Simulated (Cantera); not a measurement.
An isothermal, constant-pressure homogeneous reactor starts with C2H4 : O2 : N2 = 0.018 : 0.049 : 1 (molar parts), at 1075 K and 1600000 Pa.

Model: GRI-Mech 3.0 (53 species, 325 reactions), integrated in Cantera. GRI-Mech 3.0 was tuned for natural gas; its chemistry of ethylene as a main component is partial and can be far from experiment. The pressure lies above the range GRI-Mech 3.0 was tuned for (to about 10 atm). The temperature is held fixed by assumption; the heat of reaction is taken as removed at once.

Q: Predict: x(C2H4) at 1.00 s; x(O2) at 1.00 s; x(H2) at 1.00 s.

A: 
```json
{
  "x(C2H4) at 1.00 s": "7.87e-9 (gas-phase equilibrium <1e-12)",
  "x(O2) at 1.00 s": "4.86e-7 (gas-phase equilibrium <1e-12)",
  "x(H2) at 1.00 s": "0.000982 (gas-phase equilibrium 0.00481)"
}
```
